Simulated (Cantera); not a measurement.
Predominance diagram of Fe at 1275 K against the partial pressures of O2 and H2O (log10, bar). Standard-state values (1 bar) from the NASA 1993 polynomials, evaluated with Cantera. Candidates: Fe(γ), FeO(s), Fe(OH)2(s), Fe(OH)3(s), Fe2O3(s), Fe3O4(s). Only these pure phases compete in this equilibrium. FeO: taken at fixed stoichiometry.

```
log p(H2O) \ log p(O2)
        columns: -23, -21.9, -20.8, -19.7, -18.6, -17.5, -16.4, -15.3, -14.2, -13.1, -12, -11, -9.9, -8.8, -7.7, -6.6, -5.5, -4.4, -3.3, -2.2, -1.1, 0
      0  A A A A A A B C C C C D D D D D D E E E E E
     -2  A A A B B B B C C C C D D D D D D E E E E E
     -4  B B B B B B B C C C C D D D D D D E E E E E
     -6  B B B B B B B C C C C D D D D D D E E E E E
     -8  B B B B B B B C C C C D D D D D D E E E E E
    -10  B B B B B B B C C C C D D D D D D E E E E E
    -12  B B B B B B B C C C C D D D D D D E E E E E
    -14  B B B B B B B C C C C D D D D D D E E E E E
    -16  B B B B B B B C C C C D D D D D D E E E E E
```

A: out of reach (another gas would pass 10 bar, or a non-metal would condense); B: Fe(γ); C: FeO(s); D: Fe3O4(s); E: Fe2O3(s).
